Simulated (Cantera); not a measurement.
An adiabatic, constant-volume homogeneous reactor starts with 10.6 % C₂H₄, 18.7 % O₂, 70.6 % N₂, at 1100 K and 20000 Pa.

Model: GRI-Mech 3.0 (53 species, 325 reactions), integrated in Cantera. GRI-Mech 3.0 was tuned for natural gas; its chemistry of ethylene as a main component is partial and can be far from experiment.

x: mole fraction; the columns are a selection and need not sum to one.

```json
[
 {"t (s)": "2.00e-6", "T (K)": "1100", "P (bar)": "0.200", "x C₂H₄": "0.106", "x O₂": "0.187", "x C₂H₂": "6.86e-11", "x HO₂": "<1e-12", "x CO₂": "<1e-12", "x C₂H₆": "<1e-12"},
 {"t (s)": "5.97e-6", "T (K)": "1100", "P (bar)": "0.200", "x C₂H₄": "0.106", "x O₂": "0.187", "x C₂H₂": "2.05e-10", "x HO₂": "<1e-12", "x CO₂": "<1e-12", "x C₂H₆": "<1e-12"},
 {"t (s)": "1.78e-5", "T (K)": "1100", "P (bar)": "0.200", "x C₂H₄": "0.106", "x O₂": "0.187", "x C₂H₂": "6.12e-10", "x HO₂": "<1e-12", "x CO₂": "<1e-12", "x C₂H₆": "<1e-12"},
 {"t (s)": "5.33e-5", "T (K)": "1100", "P (bar)": "0.200", "x C₂H₄": "0.106", "x O₂": "0.187", "x C₂H₂": "…", "x HO₂": "<1e-12", "x CO₂": "<1e-12", "x C₂H₆": "<1e-12"},
 {"t (s)": "0.000159", "T (K)": "1100", "P (bar)": "0.200", "x C₂H₄": "0.106", "x O₂": "0.187", "x C₂H₂": "…", "x HO₂": "2.45e-12", "x CO₂": "<1e-12", "x C₂H₆": "<1e-12"},
 {"t (s)": "0.000476", "T (K)": "1100", "P (bar)": "0.200", "x C₂H₄": "0.106", "x O₂": "0.187", "x C₂H₂": "…", "x HO₂": "2.03e-11", "x CO₂": "<1e-12", "x C₂H₆": "<1e-12"},
 {"t (s)": "0.00142", "T (K)": "1100", "P (bar)": "0.200", "x C₂H₄": "0.106", "x O₂": "0.187", "x C₂H₂": "…", "x HO₂": "5.46e-10", "x CO₂": "<1e-12", "x C₂H₆": "<1e-12"},
 {"t (s)": "0.00424", "T (K)": "1100", "P (bar)": "0.200", "x C₂H₄": "0.106", "x O₂": "0.187", "x C₂H₂": "…", "x HO₂": "3.35e-6", "x CO₂": "6.19e-11", "x C₂H₆": "1.37e-9"},
 {"t (s)": "0.0127", "T (K)": "2795", "P (bar)": "0.590", "x C₂H₄": "<1e-12", "x O₂": "0.00132", "x C₂H₂": "<1e-12", "x HO₂": "5.34e-7", "x CO₂": "0.0288", "x C₂H₆": "<1e-12"},
 {"t (s)": "0.0379", "T (K)": "2795", "P (bar)": "0.590", "x C₂H₄": "<1e-12", "x O₂": "0.00132", "x C₂H₂": "<1e-12", "x HO₂": "5.34e-7", "x CO₂": "0.0288", "x C₂H₆": "<1e-12"},
 {"t (s)": "0.113", "T (K)": "2795", "P (bar)": "0.590", "x C₂H₄": "<1e-12", "x O₂": "0.00132", "x C₂H₂": "<1e-12", "x HO₂": "5.34e-7", "x CO₂": "0.0288", "x C₂H₆": "<1e-12"},
 {"t (s)": "0.338", "T (K)": "2795", "P (bar)": "0.590", "x C₂H₄": "<1e-12", "x O₂": "0.00132", "x C₂H₂": "<1e-12", "x HO₂": "5.34e-7", "x CO₂": "0.0288", "x C₂H₆": "<1e-12"},
 {"t (s)": "1.01", "T (K)": "2795", "P (bar)": "0.590", "x C₂H₄": "<1e-12", "x O₂": "0.00132", "x C₂H₂": "<1e-12", "x HO₂": "5.34e-7", "x CO₂": "0.0288", "x C₂H₆": "<1e-12"},
 {"t (s)": "3.01", "T (K)": "2795", "P (bar)": "0.590", "x C₂H₄": "<1e-12", "x O₂": "0.00132", "x C₂H₂": "<1e-12", "x HO₂": "5.34e-7", "x CO₂": "0.0288", "x C₂H₆": "<1e-12"},
 {"t (s)": "9.00", "T (K)": "2795", "P (bar)": "0.590", "x C₂H₄": "<1e-12", "x O₂": "0.00132", "x C₂H₂": "<1e-12", "x HO₂": "5.34e-7", "x CO₂": "0.0288", "x C₂H₆": "<1e-12"}
]
```

**Question.** Some entries are withheld; supply them.

**Answer.** 
- 5.33e-5, x C₂H₂: 1.83e-9
- 0.000159, x C₂H₂: 5.46e-9
- 0.000476, x C₂H₂: 1.63e-8
- 0.00142, x C₂H₂: 4.88e-8
- 0.00424, x C₂H₂: 2.33e-7
